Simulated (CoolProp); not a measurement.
A simple Rankine cycle with isopentane: condensing at 317.15 K, boiler at 1.98 MPa, turbine inlet 431.7 K, turbine efficiency 0.75, pump efficiency 0.6, no recuperator. Each further row changes one setting.

Values from CoolProp's reference Helmholtz-energy equation of state, Lemmon 2006. It is a short technical equation, of lower accuracy than the large ones.

```csv
case,thermal efficiency (%),net work (kJ/kg),heat in (kJ/kg),turbine exit temperature (K),volume ratio over the turbine
as stated,13.2,66.3,503,372.8,14.5
turbine inlet 451.7 K,13.0,73.0,561,397.1,13.4
condensing temperature 309.15 K,14.1,73.8,522,368.5,18.7
boiler pressure 1.39 MPa,11.8,62.3,529,387.2,8.88
turbine efficiency 0.65,11.3,56.8,503,377.5,14.8
```
